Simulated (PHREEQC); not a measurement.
PHREEQC input (ion-association model, phreeqc.dat):

```
SOLUTION_MASTER_SPECIES
  Tma  Tma+  0  Tma  74.145  # tetramethylammonium, taken as a free cation
SOLUTION_SPECIES
  Tma+ = Tma+
    -log_k 0
    -gamma 4.0 0
SOLUTION 1
  temp 20
  units mmol/kgw
  pH 7 charge
  K 12
  Si 0.25
  Na 0.5
  Cl 3.5
  Tma 3.5
  C(4) 1 CO2(g) -1
END
```

Output (species under 1e-12 mol/kgw left out):

```
Initial solution 1.

-----------------------------Solution composition------------------------------

	Elements           Molality       Moles

	C(4)              1.640e-02   1.640e-02  Equilibrium with CO2(g)
	Cl                3.500e-03   3.500e-03
	K                 1.200e-02   1.200e-02
	Na                5.000e-04   5.000e-04
	Si                2.500e-04   2.500e-04
	Tma               3.500e-03   3.500e-03

----------------------------Description of solution----------------------------

                                       pH  =   6.834      Charge balance
                                       pe  =   4.000
    Specific Conductance (µS/cm,  20°C)  = 1409
                        Density (g/cm³)  =   0.99940
                               Volume (L)  =   1.00242
                        Activity of water  =   0.999
                 Ionic strength (mol/kgw)  =   1.600e-02
                       Mass of water (kg)  =   1.000e+00
                 Total alkalinity (eq/kg)  =   1.250e-02
                       Total CO2 (mol/kg)  =   1.640e-02
                       Temperature (°C)  =  20.00
                  Electrical balance (eq)  =  -1.375e-16
 Percent error, 100*(Cat-|An|)/(Cat+|An|)  =  -0.00
                               Iterations  =   5
                                  Total H  = 1.110259e+02
                                  Total O  = 5.555250e+01

----------------------------Distribution of species----------------------------

                                               Log       Log       Log    mole V
   Species          Molality    Activity  Molality  Activity     Gamma  cm³/mol

   H+              1.633e-07   1.467e-07    -6.787    -6.834    -0.047      0.00
   OH-             5.305e-08   4.664e-08    -7.275    -7.331    -0.056     -4.23
   H2O             5.551e+01   9.994e-01     1.744    -0.000     0.000     18.05
C(4)          1.640e-02
   HCO3-           1.249e-02   1.107e-02    -1.904    -1.956    -0.052     24.40
   CO2             3.900e-03   3.914e-03    -2.409    -2.407     0.002     34.19
   CO3-2           5.145e-06   3.179e-06    -5.289    -5.498    -0.209     -5.39
   NaHCO3          2.807e-06   2.817e-06    -5.552    -5.550     0.002      1.80
   (CO2)2          2.364e-07   2.373e-07    -6.626    -6.625     0.002     68.37
   NaCO3-          2.282e-08   2.014e-08    -7.642    -7.696    -0.054     -1.39
Cl            3.500e-03
   Cl-             3.500e-03   3.081e-03    -2.456    -2.511    -0.055     17.99
K             1.200e-02
   K+              1.200e-02   1.056e-02    -1.921    -1.976    -0.056      8.92
Na            5.000e-04
   Na+             4.972e-04   4.396e-04    -3.303    -3.357    -0.053     -1.62
   NaHCO3          2.807e-06   2.817e-06    -5.552    -5.550     0.002      1.80
   NaCO3-          2.282e-08   2.014e-08    -7.642    -7.696    -0.054     -1.39
Si            2.500e-04
   H4SiO4          2.498e-04   2.507e-04    -3.602    -3.601     0.002     52.53
   H3SiO4-         2.389e-07   2.106e-07    -6.622    -6.677    -0.055     27.92
Tma           3.500e-03
   Tma+            3.500e-03   3.085e-03    -2.456    -2.511    -0.055     (0)

------------------------------Saturation indices-------------------------------

  Phase               SI** log IAP   log K(293 K,   1 atm)

  Chalcedony        0.01     -3.60   -3.61  SiO2
  CO2(g)           -1.00     -2.41   -1.41  CO2	 Pressure   0.1 atm, phi 0.999
  H2(g)           -21.71    -24.80   -3.09  H2
  H2O(g)           -1.63     -0.00    1.63  H2O
  Halite           -7.43     -5.87    1.57  NaCl
  O2(g)           -41.58    -44.43   -2.85  O2
  Quartz            0.45     -3.60   -4.06  SiO2
  SiO2(a)          -0.85     -3.60   -2.75  SiO2
  Sylvite          -5.36     -4.49    0.87  KCl

**For a gas, SI = log10(fugacity). Fugacity = pressure * phi / 1 atm.
  For ideal gases, phi = 1.
```

No solid was allowed to form. Examples of supersaturated solids here: Quartz (slow to form). Others may be too. Complexes and solids missing from the database can't appear. (CH3)4N+ isn't in the database: it is added as a free cation with an ion size of 4 Å. Rows of some solids may be left out of the saturation table. The pe isn't typed and stays at its default of 4, so the indices of metals, sulfur and redox gases mean little. The printed conductance leaves out ions that have no diffusion coefficient in the database.
